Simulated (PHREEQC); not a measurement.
# Alkaline etch or developer: speciation

Dissolve 15 mmol/kgw NH3, 0.042 mmol/kgw Na2SiO3 and 0.39 mmol/kgw K2CO3 at 25 °C. Closed to the air; pH follows from the charge balance.

Equilibrium calculation in PHREEQC: ion-association model, phreeqc.dat.

**Question.** Give the saturation index SI = log(IAP/K) of SiO2(a) (SiO2), Chalcedony (SiO2), Quartz (SiO2), before anything precipitates. Which could form?

**Answer.** SiO2(a) -2.66; Chalcedony -1.82; Quartz -1.39. All of them are undersaturated. (pH 10.76.)
